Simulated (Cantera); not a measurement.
Standard-state values (1 bar) from the NASA 1993 polynomials, evaluated with Cantera. Values are per mole of reaction as written; species without (g) are pure solids or liquids, kept so even where they would boil at 1 bar. VN, VO: taken at fixed stoichiometry.

N₂(g) + 4 V₂O₃ → 8 VO + 2 NO₂(g)

```
T (K)  ΔH° (kJ)  ΔS° (J/K)  ΔG° (kJ)  log10 K
-----  --------  ---------  --------  -------
1123     1481.8      192.1    1266.1   -58.89
1173     1482.3      192.4    1256.5   -55.95
1223        ___        ___       ___      ___
1273     1483.3      193.3    1237.2   -50.77
1323     1483.8      193.7    1227.6   -48.47
1373     1484.4      194.1    1217.9   -46.33
1423        ___        ___       ___      ___
1473        ___        ___       ___      ___
1523     1486.2      195.4    1188.7   -40.77
1573        ___        ___       ___      ___
```

Q: Complete the blanks.

A: 
- 1223, ΔH° (kJ): 1482.8
- 1223, ΔS° (J/K): 192.9
- 1223, ΔG° (kJ): 1246.9
- 1223, log10 K: -53.25
- 1423, ΔH° (kJ): 1485.0
- 1423, ΔS° (J/K): 194.6
- 1423, ΔG° (kJ): 1208.2
- 1423, log10 K: -44.35
- 1473, ΔH° (kJ): 1485.6
- 1473, ΔS° (J/K): 195.0
- 1473, ΔG° (kJ): 1198.4
- 1473, log10 K: -42.50
- 1573, ΔH° (kJ): 1486.8
- 1573, ΔS° (J/K): 195.8
- 1573, ΔG° (kJ): 1178.9
- 1573, log10 K: -39.15
